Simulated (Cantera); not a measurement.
Source: NASA polynomial tables (part measured, part estimated), evaluated in Cantera. Values are per mole of reaction as written; species without (g) are pure solids or liquids, kept so even where they would boil at 1 bar.

3 CaF2 + N2(g) + 3 S → 3 CaS + 2 NF3(g), with ΔH° = 1994.5 kJ and ΔS° = 197.6 J/K at 300 K.

### Question
How far is the shortcut ΔG° ≈ ΔH°(300 K) − T·ΔS°(300 K) from the full temperature-dependent value at 550, 600, 650, 700, 750, 800, 850, 900, 950, 1000 K?

### Answer
```csv
T (K),shortcut (kJ),full (kJ),difference (kJ),difference in log10 K,condensed phases
550,1885.9,1894.3,-8.4,0.79,"CaF2(s), S(l), CaS(s)"
600,1876.0,1887.7,-11.7,1.02,"CaF2(s), S(l), CaS(s)"
650,1866.1,1881.4,-15.3,1.23,"CaF2(s), S(l), CaS(s)"
700,1856.3,1875.4,-19.1,1.43,"CaF2(s), S(l), CaS(s)"
750,1846.4,1869.5,-23.2,1.61,"CaF2(s), S(l), CaS(s)"
800,1836.5,1863.9,-27.4,1.79,"CaF2(s), S(l), CaS(s)"
850,1826.6,1858.5,-31.8,1.96,"CaF2(s), S(l), CaS(s)"
900,1816.8,1853.2,-36.5,2.12,"CaF2(s), S(l), CaS(s)"
950,1806.9,1848.2,-41.3,2.27,"CaF2(s), S(l), CaS(s)"
1000,1797.0,1843.4,-46.4,2.42,"CaF2(s), S(l), CaS(s)"
```
The shortcut ignores heat capacities and the phase changes listed.
